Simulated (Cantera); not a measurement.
**Carbothermic reduction: SiO2 + CO**

Feed: 1 mol SiO2, a varied amount of CO, equilibrated at 0.890 bar.

Equilibrium computed with Cantera from the NASA thermochemical tables; the gas is ideal and each condensed phase is pure. Candidate condensed phases: C, Si, SiC, SiO2; 20 gas species. The tables hold silica as quartz up to 1696 K and as liquid above; real silica turns to tridymite and cristobalite and melts near 1996 K. Rates play no part.

Stable condensed phases:

```
T in K \ n(CO) in mol
         2.2 2.7 3.3 4.1   5   6 7.4   9  11  13  16
   2598    A   A   A   A   A   A   A   B   B   B   B
   2498    A   A   A   A   A   A   A   A   A   B   B
   2398    A   A   A   A   A   A   A   A   A   A   A
   2298    A   A   A   A   A   A   A   A   A   A   A
   2198    A   A   A   A   A   A   A   A   A   A   A
   2098    A   A   A   A   A   A   A   A   A   A   A
   1998    A   A   A   A   A   A   A   A   A   A   A
   1898    A   A   A   A   A   A   A   A   A   A   A
   1798    A   A   A   A   A   A   A   A   A   A   A
   1698    A   A   A   A   A   A   A   A   A   A   A
   1598    C   C   C   C   C   C   C   C   C   C   C
```

A: SiO2; B: gas only; C: C + SiO2.
